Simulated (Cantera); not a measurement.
What does this Cantera script print?

```python
import numpy as np
import cantera as ct

gas_names = """
    O2 S2
""".split()
cond_names = """
    Fe(d) FeO(L) FeS(L) Fe2O3(s) Fe3O4(s)
""".split()


def load(file, names, dense=False):
    # The tables refer to 1 bar. Condensed volumes are neglected.
    table = {s.name: s for s in ct.Species.list_from_file(file)}
    out = []
    for n in names:
        d = dict(table[n].input_data)
        d["thermo"] = dict(d["thermo"], **{"reference-pressure": 1e5})
        if dense:
            d["equation-of-state"] = {"model": "constant-volume", "density": "1e6 g/cm^3"}
        out.append(ct.Species.from_dict(d))
    return out


species = {s.name: s for s in load("nasa_gas.yaml", gas_names) + load("nasa_condensed.yaml", cond_names)}
T = 1775
g = {n: (s.thermo.h(T) - T * s.thermo.s(T)) / (ct.gas_constant * T * np.log(10)) for n, s in species.items()}
valid = cond_names  # the entries whose range holds T


def stable(la, lb):
    # potentials (over RT ln 10) of the two non-metals from log10 p(O2) and log10 p(S2) in bar
    mu = {}
    mu["O"] = (g["O2"] + la) / 2
    mu["S"] = (g["S2"] + lb) / 2
    cost = {}
    for n in valid:
        c = species[n].composition
        cost[n] = (g[n] - sum(c.get(e, 0) * m for e, m in mu.items())) / c["Fe"]
    return min(cost, key=cost.get)


results = []
for lb in [0, -0.9, -1.8, -2.8, -3.7, -4.6, -5.5, -6.5, -7.4, -8.3, -9.2, -10.2, -11.1, -12]:
    row = [stable(la, lb) for la in [-16, -15, -14, -13, -12, -11, -10, -9, -8, -7, -6, -5, -4, -3, -2, -1, 0]]
    results.append(row)
    print(f"{lb:6.1f}  " + " ".join(f"{valid.index(n):x}" for n in row))
print("key: " + ", ".join(f"{i:x} {n}" for i, n in enumerate(valid)))
```

Result:

```
   0.0  2 2 2 2 2 2 2 2 2 2 2 1 4 4 4 4 4
  -0.9  2 2 2 2 2 2 2 2 2 2 1 1 4 4 4 4 4
  -1.8  2 2 2 2 2 2 2 2 2 1 1 1 4 4 4 4 4
  -2.8  2 2 2 2 2 2 2 2 1 1 1 1 4 4 4 4 4
  -3.7  0 0 0 0 0 0 0 1 1 1 1 1 4 4 4 4 4
  -4.6  0 0 0 0 0 0 0 1 1 1 1 1 4 4 4 4 4
  -5.5  0 0 0 0 0 0 0 1 1 1 1 1 4 4 4 4 4
  -6.5  0 0 0 0 0 0 0 1 1 1 1 1 4 4 4 4 4
  -7.4  0 0 0 0 0 0 0 1 1 1 1 1 4 4 4 4 4
  -8.3  0 0 0 0 0 0 0 1 1 1 1 1 4 4 4 4 4
  -9.2  0 0 0 0 0 0 0 1 1 1 1 1 4 4 4 4 4
 -10.2  0 0 0 0 0 0 0 1 1 1 1 1 4 4 4 4 4
 -11.1  0 0 0 0 0 0 0 1 1 1 1 1 4 4 4 4 4
 -12.0  0 0 0 0 0 0 0 1 1 1 1 1 4 4 4 4 4
key: 0 Fe(d), 1 FeO(L), 2 FeS(L), 3 Fe2O3(s), 4 Fe3O4(s)
```

Standard-state values (1 bar) from the NASA 1993 polynomials, evaluated with Cantera. FeO, FeS: taken at fixed stoichiometry. Part of the grid cannot be reached: there another gas would pass 10 bar, or a non-metal would condense.
